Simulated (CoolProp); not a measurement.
The fluid at 293.15 K and 0.0764 MPa flows at 5.2 m/s in a round tube of 25 mm bore and 45 µm roughness, fully developed (64/Re and Nu = 3.66 if laminar; Colebrook and Gnielinski if turbulent). The same conditions are run with several fluids, on thermodynamics alone (safety and materials aside).

Model: reference Helmholtz-energy equation of state of each fluid (propylene: Lemmon 2013; dry air: Lemmon 2000; R152A: Outcalt 1996; R1234yf: Lemmon 2022; ethane: Bücker 2006), in CoolProp. Blends and air are pseudo-pure fits.

Question: Rank propylene, dry air, R152A, R1234yf, ethane by Reynolds number, highest first.

Answer: R1234yf (38900), R152A (25000), propylene (20600), ethane (13400), dry air (6490)

```tsv
fluid	Darcy friction factor	pressure drop (Pa/m)	heat-transfer coefficient (W/(m² K))	mass flow (kg/h)
propylene	0.0293	21.1	42.0	12.3
dry air	0.0369	18.1	22.5	8.35
R152A	0.0284	32.4	42.4	19.4
R1234yf	0.0268	52.7	61.0	33.4
ethane	0.0316	16.2	35.5	8.71
```

Transport values come from each fluid's own correlations; those of propylene, R152A, R1234yf are estimates that may be off by 10 % or more.
